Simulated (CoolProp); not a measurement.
The fluid at 293.15 K and 9.48 MPa is throttled through a valve to 4.18 MPa with no heat exchange. The same conditions are run with several fluids, on thermodynamics alone (safety and materials aside).

Model: reference Helmholtz-energy equation of state of each fluid (hydrogen chloride: Thol 2018; CHF3 (R23): Penoncello 2003; R113: Marx 1992; cyclohexane: Zhou 2014; n-undecane: Aleksandrov 2011), in CoolProp.

Task: Rank hydrogen chloride, CHF3 (R23), R113, cyclohexane, n-undecane by temperature change (K), highest first.

Result: cyclohexane (+2.4), n-undecane (+2.3), R113 (+2.2), hydrogen chloride (-2.0), CHF3 (R23) (-5.2)

| fluid | final density (kg/m³) |
|---|---|
| hydrogen chloride | 849 |
| CHF3 (R23) | 919 |
| R113 | 1580 |
| cyclohexane | 780 |
| n-undecane | 742 |
